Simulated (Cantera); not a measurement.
Cantera with NASA thermochemical tables; ideal gases at 1 bar, condensed phases pure. Values are per mole of reaction as written; species without (g) are pure solids or liquids, kept so even where they would boil at 1 bar. NbO: taken at fixed stoichiometry.

2 NO2(g) + 3 H2(g) + 4 NbO → 2 NH3(g) + 4 NbO2(g), with ΔH° = 718.2 kJ and ΔS° = 420.2 J/K at 300 K.

Question: How far is the shortcut ΔG° ≈ ΔH°(300 K) − T·ΔS°(300 K) from the full temperature-dependent value at 1675, 1775, 1875, 1975, 2075, 2175, 2275, 2375, 2475, 2575, 2675 K?

Answer: 
| T (K) | shortcut (kJ) | full (kJ) | difference (kJ) | difference in log10 K | condensed phases |
|---|---|---|---|---|---|
| 1675 | 14.4 | 123.8 | -109.4 | 3.41 | NbO(s) |
| 1775 | -27.6 | 94.4 | -122.0 | 3.59 | NbO(s) |
| 1875 | -69.6 | 65.4 | -135.1 | 3.76 | NbO(s) |
| 1975 | -111.6 | 36.9 | -148.6 | 3.93 | NbO(s) |
| 2075 | -153.7 | 8.9 | -162.5 | 4.09 | NbO(s) |
| 2175 | -195.7 | -18.8 | -176.9 | 4.25 | NbO(s) |
| 2275 | -237.7 | -36.0 | -201.8 | 4.63 | NbO(l) |
| 2375 | -279.7 | -47.3 | -232.4 | 5.11 | NbO(l) |
| 2475 | -321.7 | -58.3 | -263.5 | 5.56 | NbO(l) |
| 2575 | -363.8 | -68.8 | -294.9 | 5.98 | NbO(l) |
| 2675 | -405.8 | -79.0 | -326.7 | 6.38 | NbO(l) |
The shortcut ignores heat capacities and the phase changes listed.
